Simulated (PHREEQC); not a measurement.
Part of a PHREEQC output (ion-association model, phreeqc.dat) (species under 1e-09 mol/kgw left out):

```
Initial solution 1.

-----------------------------Solution composition------------------------------

	Elements           Molality       Moles

	Cl                3.700e-03   3.700e-03
	Mn(2)             1.900e-03   1.900e-03
	S(6)              1.900e-03   1.900e-03

----------------------------Description of solution----------------------------

                                       pH  =   2.509      Charge balance
                                       pe  =   4.000
    Specific Conductance (µS/cm,  25°C)  = 1727
                        Density (g/cm³)  =   0.99739
                               Volume (L)  =   1.00304
                        Activity of water  =   1.000
                 Ionic strength (mol/kgw)  =   9.882e-03
                       Mass of water (kg)  =   1.000e+00
                 Total alkalinity (eq/kg)  =  -3.700e-03
                       Temperature (°C)  =  25.00
                  Electrical balance (eq)  =   1.522e-15
 Percent error, 100*(Cat-|An|)/(Cat+|An|)  =   0.00
                               Iterations  =   8
                                  Total H  = 1.110161e+02
                                  Total O  = 5.551382e+01

----------------------------Distribution of species----------------------------

                                               Log       Log       Log    mole V
   Species          Molality    Activity  Molality  Activity     Gamma  cm³/mol

   H+              3.388e-03   3.096e-03    -2.470    -2.509    -0.039      0.00
   H2O             5.551e+01   9.998e-01     1.744    -0.000     0.000     18.07
Cl            3.700e-03
   Cl-             3.683e-03   3.319e-03    -2.434    -2.479    -0.045     18.14
   MnCl+           1.713e-05   1.549e-05    -4.766    -4.810    -0.044     -3.04
   MnCl2           2.239e-08   2.244e-08    -7.650    -7.649     0.001     85.89
Mn(2)         1.900e-03
   Mn+2            1.693e-03   1.146e-03    -2.771    -2.941    -0.170    -19.86
   MnSO4           1.900e-04   1.905e-04    -3.721    -3.720     0.001     22.54
   MnCl+           1.713e-05   1.549e-05    -4.766    -4.810    -0.044     -3.04
   MnCl2           2.239e-08   2.244e-08    -7.650    -7.649     0.001     85.89
S(6)          1.900e-03
   SO4-2           1.398e-03   9.350e-04    -2.854    -3.029    -0.175     14.77
   HSO4-           3.119e-04   2.814e-04    -3.506    -3.551    -0.045     40.34
   MnSO4           1.900e-04   1.905e-04    -3.721    -3.720     0.001     22.54

------------------------------Saturation indices-------------------------------

  Phase               SI** log IAP   log K(298 K,   1 atm)

  H2(g)           -13.07    -16.17   -3.10  H2
  H2O(g)           -1.50     -0.00    1.50  H2O
  Hausmannite     -41.78     19.25   61.03  Mn3O4
  Manganite       -16.75      8.59   25.34  MnOOH
  O2(g)           -57.15    -60.04   -2.89  O2
  Pyrochroite     -13.12      2.08   15.20  Mn(OH)2
  Pyrolusite      -26.28     15.10   41.38  MnO2:H2O

**For a gas, SI = log10(fugacity). Fugacity = pressure * phi / 1 atm.
  For ideal gases, phi = 1.
```

Question: What share of the Mn does its main species hold, and what mean charge does dissolved Mn carry?

Answer: Mn+2 holds 89 % of the Mn; over all its species the charge per Mn is 1.79.

This is a speciation only: nothing precipitates in the calculation. Species that the database lacks are ignored. Rows of some solids may be left out of the saturation table. The pe isn't typed and stays at its default of 4, so the indices of metals, sulfur and redox gases mean little.
